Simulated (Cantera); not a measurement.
Cantera with NASA thermochemical tables; ideal gases at 1 bar, condensed phases pure. Values are per mole of reaction as written; species without (g) are pure solids or liquids, kept so even where they would boil at 1 bar.

Task: Between 300 and 1548 K, where is each reaction favourable under standard conditions?
- CS2(g) + 4 K(g) → 2 K2S + C

Result: 
- CS2(g) + 4 K(g) → 2 K2S + C: ΔG° is -1033 kJ at 300 K and -312 kJ at 1548 K; it stays negative (K > 1). ΔH° is -1085 kJ and ΔS° -500 J/K at 1548 K.
